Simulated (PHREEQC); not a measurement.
PHREEQC input (ion-association model, wateq4f.dat):

```
SOLUTION 1
  temp 25
  units mol/kgw
  pH 7 charge
  S(6) 0.0087
END
```

Output (species under 1e-10 mol/kgw left out):

```
Initial solution 1.

-----------------------------Solution composition------------------------------

	Elements           Molality       Moles

	S(6)              8.700e-03   8.700e-03

----------------------------Description of solution----------------------------

                                       pH  =   1.918      Charge balance
                                       pe  =   4.000
                        Activity of water  =   1.000
                 Ionic strength (mol/kgw)  =   1.839e-02
                       Mass of water (kg)  =   1.000e+00
                 Total alkalinity (eq/kg)  =  -1.740e-02
                       Temperature (°C)  =  25.00
                  Electrical balance (eq)  =   1.804e-12
 Percent error, 100*(Cat-|An|)/(Cat+|An|)  =   0.00
                               Iterations  =   9
                                  Total H  = 1.110298e+02
                                  Total O  = 5.554102e+01

----------------------------Distribution of species----------------------------

                                               Log       Log       Log    mole V
   Species          Molality    Activity  Molality  Activity     Gamma  cm³/mol

   H+              1.354e-02   1.209e-02    -1.868    -1.918    -0.049      0.00
   H2O             5.551e+01   9.996e-01     1.744    -0.000     0.000     18.07
S(6)          8.700e-03
   SO4-2           4.845e-03   2.873e-03    -2.315    -2.542    -0.227     (0)
   HSO4-           3.855e-03   3.376e-03    -2.414    -2.472    -0.058     (0)

------------------------------Saturation indices-------------------------------

  Phase               SI** log IAP   log K(298 K,   1 atm)

  H2(g)           -11.84    -14.99   -3.15  H2
  H2O(g)           -1.51     -0.00    1.51  H2O
  O2(g)           -59.52    -62.41   -2.89  O2

**For a gas, SI = log10(fugacity). Fugacity = pressure * phi / 1 atm.
  For ideal gases, phi = 1.
```

No solid was allowed to form. Rows of some solids may be left out of the saturation table. The pe isn't typed and stays at its default of 4, so the indices of metals, sulfur and redox gases mean little.
